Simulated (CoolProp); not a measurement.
A single-stage vapour-compression cycle with the fluid: evaporating at 206.15 K (dew point), condensing at 250.15 K (bubble point), superheat 10 K, subcooling 8 K, compressor efficiency 0.85, no pressure losses. The same conditions are run with several fluids, on thermodynamics alone (safety and materials aside).

Model: reference Helmholtz-energy equation of state of each fluid (R1234yf: Lemmon 2022; CH2F2 (R32): Tillner-Roth 1997; C2F6 (R116): Lemmon 2006; dimethyl ether: Wu 2011; R22: Kamei 1995; R13: Platzer 1990), in CoolProp. The equations of Platzer and Polt are older, rougher fits.

Rank R1234yf, CH2F2 (R32), C2F6 (R116), dimethyl ether, R22, R13 by cooling COP, highest first.

R1234yf (3.53), dimethyl ether (3.49), R22 (3.43), R13 (3.32), CH2F2 (R32) (3.29), C2F6 (R116) (3.24)

```tsv
fluid	pressure ratio	discharge temperature (K)	refrigerating effect (kJ/kg)	volumetric capacity (kJ/m³)
R1234yf	9.83	277.9	164	143
CH2F2 (R32)	8.35	350.0	348	446
C2F6 (R116)	5.38	263.8	81.3	1170
dimethyl ether	10.6	312.9	444	118
R22	8.82	321.6	216	260
R13	5.07	285.1	113	1430
```
